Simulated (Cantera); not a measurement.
Feed: 1 mol Si, 5.8 mol HBr, 1.6 mol Br2, equilibrated at 13.3 mbar.

Equilibrium computed with Cantera from the NASA thermochemical tables; the gas is ideal and each condensed phase is pure. Candidate condensed phases: Br2, Si; 19 gas species. Rates play no part.

### Question
At 500 °C, list the 3 most abundant gas species with their mole fractions, and the condensed phases.

### Answer
HBr 0.781, SiBr4 0.156, H2 0.0625. Condensed: gas only.
